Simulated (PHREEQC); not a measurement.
Part of a PHREEQC output (ion-association model, phreeqc.dat) (species under 1e-09 mol/kgw left out):

```
Initial solution 1.

-----------------------------Solution composition------------------------------

	Elements           Molality       Moles

	K                 1.500e-01   1.500e-01
	P                 1.500e-01   1.500e-01
	S(6)              1.500e-02   1.500e-02

----------------------------Description of solution----------------------------

                                       pH  =   2.677      Charge balance
                                       pe  =   4.000
    Specific Conductance (µS/cm,  25°C)  = 13838
                        Density (g/cm³)  =   1.01615
                               Volume (L)  =   1.00564
                        Activity of water  =   0.995
                 Ionic strength (mol/kgw)  =   1.602e-01
                       Mass of water (kg)  =   1.000e+00
                 Total alkalinity (eq/kg)  =  -3.000e-02
                       Temperature (°C)  =  25.00
                           Pressure (atm)  = 100.00
                  Electrical balance (eq)  =  -3.239e-10
 Percent error, 100*(Cat-|An|)/(Cat+|An|)  =  -0.00
                               Iterations  =   9
                                  Total H  = 1.113424e+02
                                  Total O  = 5.616622e+01

----------------------------Distribution of species----------------------------

                                               Log       Log       Log    mole V
   Species          Molality    Activity  Molality  Activity     Gamma  cm³/mol

   H+              2.607e-03   2.104e-03    -2.584    -2.677    -0.093      0.00
   H2O             5.551e+01   9.947e-01     1.744    -0.002     0.000     17.99
K             1.500e-01
   K+              1.467e-01   1.071e-01    -0.834    -0.970    -0.137      9.62
   KSO4-           3.297e-03   2.508e-03    -2.482    -2.601    -0.119     34.26
   KHPO4-          7.752e-07   5.897e-07    -6.111    -6.229    -0.119     38.45
P             1.500e-01
   H2PO4-          1.234e-01   9.389e-02    -0.909    -1.027    -0.119     33.59
   H3PO4           2.656e-02   2.756e-02    -1.576    -1.560     0.016     46.95
   HPO4-2          9.485e-06   3.067e-06    -5.023    -5.513    -0.490      8.44
   KHPO4-          7.752e-07   5.897e-07    -6.111    -6.229    -0.119     38.45
S(6)          1.500e-02
   SO4-2           1.086e-02   3.460e-03    -1.964    -2.461    -0.497     15.42
   KSO4-           3.297e-03   2.508e-03    -2.482    -2.601    -0.119     34.26
   HSO4-           8.447e-04   6.398e-04    -3.073    -3.194    -0.121     40.39

------------------------------Saturation indices-------------------------------

  Phase               SI** log IAP   log K(298 K, 100 atm)

  H2(g)           -13.40    -16.55   -3.15  H2
  H2O(g)           -1.47     -0.00    1.47  H2O
  O2(g)           -56.42    -59.37   -2.95  O2

**For a gas, SI = log10(fugacity). Fugacity = pressure * phi / 1 atm.
  For ideal gases, phi = 1.
```

Task: What share of the S does its main species hold, and what mean charge does dissolved S carry?

Result: SO4-2 holds 72 % of the S; over all its species the charge per S is -1.72.

This is a speciation only: nothing precipitates in the calculation. Under pressure, the constants of complexes without a molar volume in the database are unreliable. Rows of some solids may be left out of the saturation table. The pe isn't typed and stays at its default of 4, so the indices of metals, sulfur and redox gases mean little. Solids without a molar volume get a wrong pressure term in the table.
